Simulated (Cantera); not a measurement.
Cantera with NASA thermochemical tables; ideal gases at 1 bar, condensed phases pure. Values are per mole of reaction as written; species without (g) are pure solids or liquids, kept so even where they would boil at 1 bar.

Task: Between 1123 and 1323 K, where is each reaction favourable under standard conditions?
- 2 Li₂O + N(g) ⇌ NO₂(g) + 4 Li

Result: 
- 2 Li₂O + N(g) ⇌ NO₂(g) + 4 Li: ΔG° is 598 kJ at 1123 K and 569 kJ at 1323 K; it stays positive (K < 1). ΔH° is 755 kJ and ΔS° 140 J/K at 1323 K.
